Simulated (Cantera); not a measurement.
An adiabatic, constant-volume homogeneous reactor starts with C₂H₄ : O₂ : N₂ = 1 : 1.58 : 14.1 (molar parts), equivalence ratio 1.9, at 1725 K and 43000 Pa. Integrator tolerance rtol = 1e-08.

Model: GRI-Mech 3.0 (53 species, 325 reactions), integrated in Cantera. GRI-Mech 3.0 was tuned for natural gas; its chemistry of ethylene as a main component is partial and can be far from experiment.

**Question.** What does this change do: initial temperature 1725 to 1400 K?

**Answer.** 
```
quantity                                                              before                                      after
---------------------------------  -----------------------------------------  -----------------------------------------
time of steepest temperature rise                                    52.3 µs                                   0.163 ms
temperature at 0.100 s                                                2680 K                                     2466 K
equilibrium temperature                                               2680 K                                     2466 K
x(C₂H₄) at 0.100 s                     <1e-12 (gas-phase equilibrium <1e-12)      <1e-12 (gas-phase equilibrium <1e-12)
x(O₂) at 0.100 s                   0.000180 (gas-phase equilibrium 0.000180)    2.25e-5 (gas-phase equilibrium 2.25e-5)
x(CH₄) at 0.100 s                      <1e-12 (gas-phase equilibrium <1e-12)    <1e-12 (gas-phase equilibrium 1.06e-12)
x(HO₂) at 0.100 s                    6.95e-8 (gas-phase equilibrium 6.95e-8)    9.17e-9 (gas-phase equilibrium 9.17e-9)
x(OH) at 0.100 s                     0.00308 (gas-phase equilibrium 0.00308)  0.000973 (gas-phase equilibrium 0.000973)
```

**Question.** What does this change do: pressure from 43000 Pa to 101000 Pa?

**Answer.** 
| quantity | before | after |
|---|---|---|
| time of steepest temperature rise | 52.3 µs | 22.7 µs |
| temperature at 0.100 s | 2680 K | 2719 K |
| equilibrium temperature | 2680 K | 2719 K |
| x(C₂H₄) at 0.100 s | <1e-12 (gas-phase equilibrium <1e-12) | <1e-12 (gas-phase equilibrium <1e-12) |
| x(O₂) at 0.100 s | 0.000180 (gas-phase equilibrium 0.000180) | 0.000106 (gas-phase equilibrium 0.000106) |
| x(CH₄) at 0.100 s | <1e-12 (gas-phase equilibrium <1e-12) | 1.51e-12 (gas-phase equilibrium 1.69e-12) |
| x(HO₂) at 0.100 s | 6.95e-8 (gas-phase equilibrium 6.95e-8) | 6.44e-8 (gas-phase equilibrium 6.44e-8) |
| x(OH) at 0.100 s | 0.00308 (gas-phase equilibrium 0.00308) | 0.00244 (gas-phase equilibrium 0.00244) |
